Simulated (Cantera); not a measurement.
An isothermal, constant-pressure homogeneous reactor starts with C₂H₆ : O₂ : N₂ = 0.028 : 0.0051 : 1 (molar parts), equivalence ratio 19, at 925 K and 19.7 atm. Integrator tolerance rtol = 1e-08.

Model: GRI-Mech 3.0 (53 species, 325 reactions), integrated in Cantera. GRI-Mech 3.0 stops at C3 and has no aromatics, soot or wall deposition, so with more carbon than oxygen in the feed, carbon stays in small species such as C2H2 where larger ones or solid carbon would form. The pressure lies above the range GRI-Mech 3.0 was tuned for (to about 10 atm). Below about 1000 K GRI-Mech 3.0 lacks low-temperature oxidation paths.

Problem. What does this change do: temperature 925 to 1425 K?

Solution. 
```json
[
 {"quantity": "x(C₂H₆) at 30.0 s", "before": "0.0139 (gas-phase equilibrium 0.000238)", "after": "2.75e-5 (gas-phase equilibrium 1.23e-5)"},
 {"quantity": "x(O₂) at 30.0 s", "before": "<1e-12 (gas-phase equilibrium <1e-12)", "after": "<1e-12 (gas-phase equilibrium <1e-12)"},
 {"quantity": "x(OH) at 30.0 s", "before": "<1e-12 (gas-phase equilibrium <1e-12)", "after": "2.82e-10 (gas-phase equilibrium <1e-12)"},
 {"quantity": "x(NO) at 30.0 s", "before": "<1e-12 (gas-phase equilibrium <1e-12)", "after": "<1e-12 (gas-phase equilibrium <1e-12)"},
 {"quantity": "x(CH₃) at 30.0 s", "before": "5.06e-10 (gas-phase equilibrium 1.59e-9)", "after": "3.24e-6 (gas-phase equilibrium 2.17e-6)"},
 {"quantity": "x(O) at 30.0 s", "before": "<1e-12 (gas-phase equilibrium <1e-12)", "after": "<1e-12 (gas-phase equilibrium <1e-12)"},
 {"quantity": "x(C₂H₂) at 30.0 s", "before": "3.51e-5 (gas-phase equilibrium 7.35e-5)", "after": "0.0103 (gas-phase equilibrium 0.00248)"}
]
```

Problem. What does this change do: C2H6 0.028 to 0.11 parts?

Solution. 
```csv
quantity,before,after
x(C₂H₆) at 30.0 s,0.0139 (gas-phase equilibrium 0.000238),0.0727 (gas-phase equilibrium 0.00245)
x(O₂) at 30.0 s,<1e-12 (gas-phase equilibrium <1e-12),<1e-12 (gas-phase equilibrium <1e-12)
x(OH) at 30.0 s,<1e-12 (gas-phase equilibrium <1e-12),<1e-12 (gas-phase equilibrium <1e-12)
x(NO) at 30.0 s,<1e-12 (gas-phase equilibrium <1e-12),<1e-12 (gas-phase equilibrium <1e-12)
x(CH₃) at 30.0 s,5.06e-10 (gas-phase equilibrium 1.59e-9),6.04e-10 (gas-phase equilibrium 5.10e-9)
x(O) at 30.0 s,<1e-12 (gas-phase equilibrium <1e-12),<1e-12 (gas-phase equilibrium <1e-12)
x(C₂H₂) at 30.0 s,3.51e-5 (gas-phase equilibrium 7.35e-5),2.12e-5 (gas-phase equilibrium 0.00123)
```
